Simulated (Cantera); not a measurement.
A Cantera script and what it prints.

```python
import numpy as np
import cantera as ct

gas_names = """
    H HO2 H2 H2O H2O2 O OH O2 O3 Si SiH SiH2 SiH3 SiH4 SiO SiO2 Si2 Si3
""".split()
cond_names = """
    H2O(s) H2O(L) Si(cr) Si(L) SiO2(Lqz) SiO2(hqz) SiO2(L)
""".split()


def load(file, names, dense=False):
    # The tables refer to 1 bar. Condensed volumes are neglected.
    table = {s.name: s for s in ct.Species.list_from_file(file)}
    out = []
    for n in names:
        d = dict(table[n].input_data)
        d["thermo"] = dict(d["thermo"], **{"reference-pressure": 1e5})
        if dense:
            d["equation-of-state"] = {"model": "constant-volume", "density": "1e6 g/cm^3"}
        out.append(ct.Species.from_dict(d))
    return out


gas = ct.Solution(thermo="ideal-gas", species=load("nasa_gas.yaml", gas_names))
cond = {s.name: ct.Solution(thermo="fixed-stoichiometry", species=[s], name=s.name)
        for s in load("nasa_condensed.yaml", cond_names, dense=True)}
atoms = {
    'Si': {'Si': 1},
    'H2O': {'H': 2, 'O': 1},
    'H2': {'H': 2},
}
top_T = {}  # K; cautious upper limits of use, not melting points


def equilibrate(T, P, feed):
    n = {}
    for name, mol in feed.items():
        for a, k in atoms[name].items():
            n[a] = n.get(a, 0.0) + k * mol
    gas.TPX = T, P, n
    mass = sum(n.values()) * gas.mean_molecular_weight
    gas.equilibrate("TP")
    valid = [c for c in cond.values() if c.min_temp <= T <= top_T.get(c.name, c.max_temp)]
    mix = ct.Mixture([(gas, mass / gas.mean_molecular_weight)] + [(c, 0.0) for c in valid])
    mix.T, mix.P = T, P
    mix.equilibrate("TP", solver="vcs", rtol=1e-11, max_steps=5000)
    return mix


results = []
P = 1333.22  # Pa
for T in [950, 1050, 1150, 1250, 1350, 1450, 1550, 1650, 1750]:
    for m in [0.0038, 0.0061, 0.0097, 0.015, 0.025, 0.039, 0.062, 0.1, 0.16, 0.25, 0.4]:
        feed = {'Si': 1, 'H2O': m, 'H2': 110}  # mol
        mix = equilibrate(T, P, feed)
        results.append((T, P, feed, dict(zip(mix.species_names, mix.species_moles))))

for T, P, feed, n in results:
    print(f"{T:7g} {feed['H2O']:10.4g}  " + (" + ".join(c for c in cond_names if n.get(c, 0) > 1e-12) or "gas only"))
```

It prints:

```
    950     0.0038  Si(cr) + SiO2(hqz)
    950     0.0061  Si(cr) + SiO2(hqz)
    950     0.0097  Si(cr) + SiO2(hqz)
    950      0.015  Si(cr) + SiO2(hqz)
    950      0.025  Si(cr) + SiO2(hqz)
    950      0.039  Si(cr) + SiO2(hqz)
    950      0.062  Si(cr) + SiO2(hqz)
    950        0.1  Si(cr) + SiO2(hqz)
    950       0.16  Si(cr) + SiO2(hqz)
    950       0.25  Si(cr) + SiO2(hqz)
    950        0.4  Si(cr) + SiO2(hqz)
   1050     0.0038  Si(cr) + SiO2(hqz)
   1050     0.0061  Si(cr) + SiO2(hqz)
   1050     0.0097  Si(cr) + SiO2(hqz)
   1050      0.015  Si(cr) + SiO2(hqz)
   1050      0.025  Si(cr) + SiO2(hqz)
   1050      0.039  Si(cr) + SiO2(hqz)
   1050      0.062  Si(cr) + SiO2(hqz)
   1050        0.1  Si(cr) + SiO2(hqz)
   1050       0.16  Si(cr) + SiO2(hqz)
   1050       0.25  Si(cr) + SiO2(hqz)
   1050        0.4  Si(cr) + SiO2(hqz)
   1150     0.0038  Si(cr) + SiO2(hqz)
   1150     0.0061  Si(cr) + SiO2(hqz)
   1150     0.0097  Si(cr) + SiO2(hqz)
   1150      0.015  Si(cr) + SiO2(hqz)
   1150      0.025  Si(cr) + SiO2(hqz)
   1150      0.039  Si(cr) + SiO2(hqz)
   1150      0.062  Si(cr) + SiO2(hqz)
   1150        0.1  Si(cr) + SiO2(hqz)
   1150       0.16  Si(cr) + SiO2(hqz)
   1150       0.25  Si(cr) + SiO2(hqz)
   1150        0.4  Si(cr) + SiO2(hqz)
   1250     0.0038  Si(cr)
   1250     0.0061  Si(cr)
   1250     0.0097  Si(cr)
   1250      0.015  Si(cr)
   1250      0.025  Si(cr) + SiO2(hqz)
   1250      0.039  Si(cr) + SiO2(hqz)
   1250      0.062  Si(cr) + SiO2(hqz)
   1250        0.1  Si(cr) + SiO2(hqz)
   1250       0.16  Si(cr) + SiO2(hqz)
   1250       0.25  Si(cr) + SiO2(hqz)
   1250        0.4  Si(cr) + SiO2(hqz)
   1350     0.0038  Si(cr)
   1350     0.0061  Si(cr)
   1350     0.0097  Si(cr)
   1350      0.015  Si(cr)
   1350      0.025  Si(cr)
   1350      0.039  Si(cr)
   1350      0.062  Si(cr)
   1350        0.1  Si(cr)
   1350       0.16  Si(cr)
   1350       0.25  Si(cr) + SiO2(hqz)
   1350        0.4  Si(cr) + SiO2(hqz)
   1450     0.0038  Si(cr)
   1450     0.0061  Si(cr)
   1450     0.0097  Si(cr)
   1450      0.015  Si(cr)
   1450      0.025  Si(cr)
   1450      0.039  Si(cr)
   1450      0.062  Si(cr)
   1450        0.1  Si(cr)
   1450       0.16  Si(cr)
   1450       0.25  Si(cr)
   1450        0.4  Si(cr)
   1550     0.0038  Si(cr)
   1550     0.0061  Si(cr)
   1550     0.0097  Si(cr)
   1550      0.015  Si(cr)
   1550      0.025  Si(cr)
   1550      0.039  Si(cr)
   1550      0.062  Si(cr)
   1550        0.1  Si(cr)
   1550       0.16  Si(cr)
   1550       0.25  Si(cr)
   1550        0.4  Si(cr)
   1650     0.0038  Si(cr)
   1650     0.0061  Si(cr)
   1650     0.0097  Si(cr)
   1650      0.015  Si(cr)
   1650      0.025  Si(cr)
   1650      0.039  Si(cr)
   1650      0.062  Si(cr)
   1650        0.1  Si(cr)
   1650       0.16  Si(cr)
   1650       0.25  Si(cr)
   1650        0.4  Si(cr)
   1750     0.0038  Si(L)
   1750     0.0061  Si(L)
   1750     0.0097  Si(L)
   1750      0.015  Si(L)
   1750      0.025  Si(L)
   1750      0.039  Si(L)
   1750      0.062  Si(L)
   1750        0.1  Si(L)
   1750       0.16  Si(L)
   1750       0.25  Si(L)
   1750        0.4  Si(L)
```

Cantera equilibrium calculation (NASA polynomials, part measured and part estimated; ideal gas, pure solids and liquids). Mutual solubility and eutectic melting of coexisting phases are not modelled. The tables hold silica as quartz up to 1696 K and as liquid above; real silica turns to tridymite and cristobalite and melts near 1996 K.
